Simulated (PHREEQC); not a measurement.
PHREEQC input (ion-association model, phreeqc.dat):

```
SOLUTION 1
  temp 60
  units mmol/kgw
  pH 7 charge
END
USE solution 1
INCREMENTAL_REACTIONS true
KINETICS 1
  Quartz
    -formula SiO2
    -m0 1.3
    -parms 3.2 1
  -steps 187500 187500 187500 187500 187500 187500 187000 188000 188000 187000 187000 188000 188000 187000 187000 188000
  -cvode true
EQUILIBRIUM_PHASES 1
  O2(g) -0.68 10
SELECTED_OUTPUT 1
  -reset false
  -pH true
  -pe true
  -ionic_strength true
  -water true
  -kinetic_reactants Quartz
  -totals Si
  -molalities H+ H4SiO4 OH- O2 H3SiO4- H2SiO4-2
  -saturation_indices Quartz SiO2(a)
PRINT
  -reset false
END
```

Selected output (columns that matter, 16 of 16 rows; time (s) added in front):

```
time (s)	pH	mu	Si	m_H+	m_H4SiO4	m_OH-	si_Quartz	si_SiO2(a)	dk_Quartz
187500	6.507	3.1139e-07	7.172e-07	3.1138e-07	7.1629e-07	3.1048e-07	-2.6257	-3.6907	-7.172e-07
375000	6.5064	3.1184e-07	1.4327e-06	3.1184e-07	1.4309e-06	3.1003e-07	-2.3252	-3.3902	-7.155e-07
562500	6.5057	3.1229e-07	2.1465e-06	3.1229e-07	2.1438e-06	3.0958e-07	-2.1497	-3.2146	-7.1381e-07
750000	6.5051	3.1274e-07	2.8586e-06	3.1274e-07	2.855e-06	3.0914e-07	-2.0252	-3.0902	-7.1212e-07
937500	6.5045	3.1318e-07	3.5691e-06	3.1318e-07	3.5646e-06	3.087e-07	-1.9288	-2.9938	-7.1043e-07
1.125e+06	6.5039	3.1363e-07	4.2778e-06	3.1363e-07	4.2724e-06	3.0826e-07	-1.8502	-2.9151	-7.0875e-07
1.312e+06	6.5033	3.1407e-07	4.983e-06	3.1407e-07	4.9768e-06	3.0782e-07	-1.7839	-2.8488	-7.0519e-07
1.5e+06	6.5027	3.1452e-07	5.6903e-06	3.1452e-07	5.6832e-06	3.0739e-07	-1.7262	-2.7912	-7.0728e-07
1.688e+06	6.502	3.1496e-07	6.3959e-06	3.1496e-07	6.3879e-06	3.0696e-07	-1.6755	-2.7404	-7.056e-07
1.875e+06	6.5015	3.1539e-07	7.0961e-06	3.154e-07	7.0872e-06	3.0653e-07	-1.6304	-2.6953	-7.0019e-07
2.062e+06	6.5008	3.1583e-07	7.7946e-06	3.1583e-07	7.7849e-06	3.0611e-07	-1.5896	-2.6545	-6.9853e-07
2.25e+06	6.5003	3.1627e-07	8.4952e-06	3.1627e-07	8.4846e-06	3.0569e-07	-1.5522	-2.6172	-7.006e-07
2.438e+06	6.4996	3.167e-07	9.1941e-06	3.167e-07	9.1827e-06	3.0527e-07	-1.5179	-2.5828	-6.9894e-07
2.625e+06	6.4991	3.1713e-07	9.8877e-06	3.1713e-07	9.8754e-06	3.0485e-07	-1.4863	-2.5512	-6.9358e-07
2.812e+06	6.4985	3.1756e-07	1.058e-05	3.1756e-07	1.0567e-05	3.0444e-07	-1.4569	-2.5219	-6.9194e-07
3e+06	6.4979	3.1799e-07	1.1274e-05	3.1799e-07	1.126e-05	3.0403e-07	-1.4293	-2.4943	-6.9399e-07
```

Constants without temperature data keep their 25 °C values here.
